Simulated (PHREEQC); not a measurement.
Part of a PHREEQC output (ion-association model, phreeqc.dat) (species under 1e-09 mol/kgw left out):

```
Initial solution 1.

-----------------------------Solution composition------------------------------

	Elements           Molality       Moles

	Fe(2)             1.200e-02   1.200e-02
	Na                1.080e-04   1.080e-04
	S(6)              2.905e-02   2.905e-02
	Zn                1.700e-02   1.700e-02

----------------------------Description of solution----------------------------

                                       pH  =   5.808      Charge balance
                                       pe  =   4.000
    Specific Conductance (µS/cm,  20°C)  = 2990
                        Density (g/cm³)  =   1.00271
                               Volume (L)  =   1.00186
                        Activity of water  =   0.999
                 Ionic strength (mol/kgw)  =   7.096e-02
                       Mass of water (kg)  =   1.000e+00
                 Total alkalinity (eq/kg)  =  -1.247e-17
                       Temperature (°C)  =  20.00
                  Electrical balance (eq)  =   2.950e-15
 Percent error, 100*(Cat-|An|)/(Cat+|An|)  =   0.00
                               Iterations  =   8
                                  Total H  = 1.110124e+02
                                  Total O  = 5.562244e+01

----------------------------Distribution of species----------------------------

                                               Log       Log       Log    mole V
   Species          Molality    Activity  Molality  Activity     Gamma  cm³/mol

   H+              1.851e-06   1.556e-06    -5.733    -5.808    -0.075      0.00
   OH-             5.575e-09   4.396e-09    -8.254    -8.357    -0.103     -4.04
   H2O             5.551e+01   9.992e-01     1.744    -0.000     0.000     18.05
Fe(2)         1.200e-02
   Fe+2            8.013e-03   3.549e-03    -2.096    -2.450    -0.354    -21.90
   FeSO4           3.986e-03   4.052e-03    -2.399    -2.392     0.007     24.60
   FeOH+           6.118e-07   4.929e-07    -6.213    -6.307    -0.094     (0)
   FeHSO4+         5.093e-08   4.087e-08    -7.293    -7.389    -0.096     (0)
Na            1.080e-04
   Na+             1.044e-04   8.421e-05    -3.981    -4.075    -0.094     -1.43
   NaSO4-          3.554e-06   2.879e-06    -5.449    -5.541    -0.092     15.94
S(6)          2.905e-02
   SO4-2           1.682e-02   7.045e-03    -1.774    -2.152    -0.378     14.64
   ZnSO4           6.379e-03   6.484e-03    -2.195    -2.188     0.007     22.58
   FeSO4           3.986e-03   4.052e-03    -2.399    -2.392     0.007     24.60
   Zn(SO4)2-2      9.315e-04   3.861e-04    -3.031    -3.413    -0.382    -16.21
   NaSO4-          3.554e-06   2.879e-06    -5.449    -5.541    -0.092     15.94
   HSO4-           1.194e-06   9.577e-07    -5.923    -6.019    -0.096     40.11
   FeHSO4+         5.093e-08   4.087e-08    -7.293    -7.389    -0.096     (0)
Zn            1.700e-02
   Zn+2            9.687e-03   4.083e-03    -2.014    -2.389    -0.375    -24.45
   ZnSO4           6.379e-03   6.484e-03    -2.195    -2.188     0.007     22.58
   Zn(SO4)2-2      9.315e-04   3.861e-04    -3.031    -3.413    -0.382    -16.21
   ZnOH+           2.437e-06   1.955e-06    -5.613    -5.709    -0.096     (0)
   Zn(OH)2         2.086e-08   2.120e-08    -7.681    -7.674     0.007     (0)

------------------------------Saturation indices-------------------------------

  Phase               SI** log IAP   log K(293 K,   1 atm)

  H2(g)           -19.66    -22.74   -3.09  H2
  H2O(g)           -1.63     -0.00    1.63  H2O
  Melanterite      -2.33     -4.60   -2.27  FeSO4:7H2O
  O2(g)           -45.68    -48.53   -2.85  O2
  Zn(OH)2(e)       -2.27      9.23   11.50  Zn(OH)2

**For a gas, SI = log10(fugacity). Fugacity = pressure * phi / 1 atm.
  For ideal gases, phi = 1.
```

**Question.** What share of the S does its main species hold, and what mean charge does dissolved S carry?

**Answer.** SO4-2 holds 58 % of the S; over all its species the charge per S is -1.22.

Precipitation was switched off in this run. Rows of some solids may be left out of the saturation table. The pe isn't typed and stays at its default of 4, so the indices of metals, sulfur and redox gases mean little. The printed conductance leaves out ions that have no diffusion coefficient in the database.
